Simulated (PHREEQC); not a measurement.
Synthetic water in mg/kgw, 25 °C, pH 3.66, pe 9.7: Na 55.7; K 0.519; Ca 112; Mg 29.9; Cl 55.6; S(6) as SO4 591; Cd 0.27; Ni 0.23; Al 31.1; Mn(2) 0.0928.

Valence states are taken as typed.

Computed with PHREEQC (ion-association model, wateq4f.dat).

Problem. Give the saturation index SI = log(IAP/K) of Al(OH)3(a) (Al(OH)3), Gibbsite (Al(OH)3), Gypsum (CaSO4:2H2O), Basaluminite (Al4(OH)10SO4), Epsomite (MgSO4:7H2O), Boehmite (AlOOH), before anything precipitates. Which could form?

Solution. Al(OH)3(a) -3.85; Gibbsite -1.16; Gypsum -0.92; Basaluminite -4.84; Epsomite -3.73; Boehmite -1.64. All of them are undersaturated. (pH 3.66.)

A positive SI says that a solid can form, not how fast.
